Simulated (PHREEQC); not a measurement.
PHREEQC input (Pitzer model, pitzer.dat):

```
SOLUTION 1
  temp 25
  units mol/kgw
  pH 7 charge
  K 6.2
  Cl 0.1
END
```

Output (species under 1e-12 mol/kgw left out):

```
Initial solution 1.

-----------------------------Solution composition------------------------------

	Elements           Molality       Moles

	Cl                1.000e-01   1.000e-01
	K                 6.200e+00   6.200e+00

----------------------------Description of solution----------------------------

                                       pH  =  15.659      Charge balance
                                       pe  =   4.000
    Specific Conductance (µS/cm,  25°C)  = 535419
                        Density (g/cm³)  =   1.21484
                               Volume (L)  =   1.11101
                        Activity of water  =   0.682
                 Ionic strength (mol/kgw)  =   6.200e+00
                       Mass of water (kg)  =   1.000e+00
                 Total alkalinity (eq/kg)  =   6.100e+00
                       Temperature (°C)  =  25.00
                  Electrical balance (eq)  =  -4.534e-09
 Percent error, 100*(Cat-|An|)/(Cat+|An|)  =  -0.00
                               Iterations  =  14
                         Gamma iterations  =   5
                      Osmotic coefficient  =   1.71173
                         Density of water  =   0.99704
                                  Total H  = 1.171124e+02
                                  Total O  = 6.160622e+01

----------------------------Distribution of species----------------------------

                                                    MacInnes  MacInnes
                                MacInnes       Log       Log       Log    mole V
   Species          Molality    Activity  Molality  Activity     Gamma  cm³/mol

   OH-             6.100e+00   3.146e+01     0.785     1.498     0.712      4.97
   H2O             5.551e+01   6.822e-01     1.744    -0.166     0.000     18.07
Cl            1.000e-01
   Cl-             1.000e-01   6.169e-02    -1.000    -1.210    -0.210     20.12
K             6.200e+00
   K+              6.200e+00   6.530e+00     0.792     0.815     0.023     12.21

------------------------------Saturation indices-------------------------------

  Phase               SI** log IAP   log K(298 K,   1 atm)

  H2O(g)           -1.67     -0.17    1.50  H2O
  Sylvite          -1.30     -0.39    0.90  KCl

**For a gas, SI = log10(fugacity). Fugacity = pressure * phi / 1 atm.
  For ideal gases, phi = 1.
```

No solid was allowed to form. In brines, pH and single-ion activities rest on the MacInnes convention. Rows of some solids may be left out of the saturation table. The pe isn't typed and stays at its default of 4, so the indices of metals, sulfur and redox gases mean little.
